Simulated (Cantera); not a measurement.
Standard-state values (1 bar) from the NASA 1993 polynomials, evaluated with Cantera. Values are per mole of reaction as written; species without (g) are pure solids or liquids, kept so even where they would boil at 1 bar.

CsCl + 4 H(g) + N(g) ⇌ Cs(g) + NH4Cl, with ΔH° = -1140.0 kJ and ΔS° = -443.1 J/K at 300 K.

Q: How far is the shortcut ΔG° ≈ ΔH°(300 K) − T·ΔS°(300 K) from the full temperature-dependent value at 350, 450, 550, 650, 750 K?

A: 
```
T (K)  shortcut (kJ)  full (kJ)  difference (kJ)  difference in log10 K
-----  -------------  ---------  ---------------  ---------------------
350           -984.9     -984.7             -0.2                   0.03
450           -940.6     -939.2             -1.4                   0.16
550           -896.3     -893.6             -2.6                   0.25
650           -852.0     -847.3             -4.7                   0.38
750           -807.7     -800.4             -7.3                   0.51
```
The shortcut ignores the heat-capacity change of the reaction.
